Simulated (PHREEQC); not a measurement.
Consider water at 20 °C with 0.01 mol/kgw KHCO3, 0.011 mol/kgw Na2HPO4 and 6.5e-05 mol/kgw KCl. Closed to the air; pH follows from the charge balance.

Equilibrium calculation in PHREEQC: ion-association model, wateq4f.dat.

```csv
quantity,before,after
pH,8.59,8.91
ionic strength (mol/kgw),0.0423,0.0345
CO3-2 (mol/kgw),0.000263,0.000104
CO2 (mol/kgw),4.97e-5,4.64e-6
```

Task: Which change was made?
(A) Na2HPO4 left out
(B) temperature from 20 to 35 °C
(C) diluted 100-fold with water
(D) temperature from 20 to 5 °C
(E) KHCO3 from 0.01 to 0.002 mol/kgw

Result: E, KHCO3 from 0.01 to 0.002 mol/kgw

This is a speciation only: nothing precipitates in the calculation. H3PO4, which wateq4f.dat lacks, is added to it with the constant of phreeqc.dat.
